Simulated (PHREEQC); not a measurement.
Make-up at 25 °C: 0.0014 mol K2CO3, 0.011 mol KH2PO4 and 0.00012 mol HCl per kg of water. Closed to the air; pH follows from the charge balance.

Model: ion-association model, phreeqc.dat, run in PHREEQC.

Problem. The ionic strength comes out as 0.0157 mol/kgw. What activity coefficients do KHPO4-, Cl-, HCO3-, H2PO4-, HPO4-2 get?

Solution. KHPO4- 0.89, Cl- 0.88, HCO3- 0.89, H2PO4- 0.89, HPO4-2 0.61.

No solid was allowed to form.
